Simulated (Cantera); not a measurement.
An isothermal, constant-pressure homogeneous reactor starts with 37.0 % CH4, 63.0 % CO2, at 1400 K and 225 Torr.

Detailed kinetics in Cantera: GRI-Mech 3.0 (53 species, 325 reactions).

x: mole fraction; the columns are a selection and need not sum to one.

| t (s) | x CH4 | x CO2 | x H2O2 | x CH3 | x O2 | x OH | x CH2CO |
|---|---|---|---|---|---|---|---|
| 0.000400 | 0.370 | 0.630 | <1e-12 | ___ | <1e-12 | 3.47e-11 | <1e-12 |
| 0.000972 | 0.370 | 0.630 | <1e-12 | ___ | <1e-12 | 3.60e-11 | <1e-12 |
| 0.00236 | 0.370 | 0.630 | <1e-12 | ___ | <1e-12 | 4.08e-11 | <1e-12 |
| 0.00574 | 0.370 | 0.630 | <1e-12 | ___ | <1e-12 | 4.81e-11 | <1e-12 |
| 0.0139 | 0.370 | 0.630 | <1e-12 | ___ | <1e-12 | 6.09e-11 | 2.82e-12 |
| 0.0339 | 0.370 | 0.630 | <1e-12 | ___ | <1e-12 | 1.01e-10 | 2.86e-11 |
| 0.0823 | 0.368 | 0.629 | <1e-12 | ___ | <1e-12 | 2.38e-10 | 3.63e-10 |
| 0.200 | 0.364 | 0.628 | <1e-12 | 9.90e-5 | <1e-12 | 6.92e-10 | 5.17e-9 |
| 0.486 | 0.353 | 0.622 | <1e-12 | 9.32e-5 | <1e-12 | 1.90e-9 | 7.21e-8 |
| 1.18 | 0.329 | 0.605 | <1e-12 | ___ | <1e-12 | 4.79e-9 | 5.92e-7 |
| 2.87 | 0.284 | 0.561 | <1e-12 | ___ | <1e-12 | 1.18e-8 | 2.91e-6 |
| 6.97 | 0.208 | 0.460 | <1e-12 | ___ | <1e-12 | 2.95e-8 | 1.16e-5 |
| 16.9 | 0.109 | 0.310 | <1e-12 | ___ | <1e-12 | 6.34e-8 | 3.07e-5 |
| 41.2 | 0.0457 | 0.209 | <1e-12 | ___ | <1e-12 | 8.40e-8 | 3.02e-5 |
| 100 | 0.0321 | 0.155 | <1e-12 | ___ | <1e-12 | 6.62e-8 | 1.38e-5 |

Problem. Some entries are withheld; supply them.

Solution. 
- 0.000400, x CH3: 6.27e-6
- 0.000972, x CH3: 1.46e-5
- 0.00236, x CH3: 2.87e-5
- 0.00574, x CH3: 3.99e-5
- 0.0139, x CH3: 4.97e-5
- 0.0339, x CH3: 6.59e-5
- 0.0823, x CH3: 8.69e-5
- 1.18, x CH3: 8.09e-5
- 2.87, x CH3: 6.73e-5
- 6.97, x CH3: 5.34e-5
- 16.9, x CH3: 3.54e-5
- 41.2, x CH3: 1.83e-5
- 100, x CH3: 1.21e-5
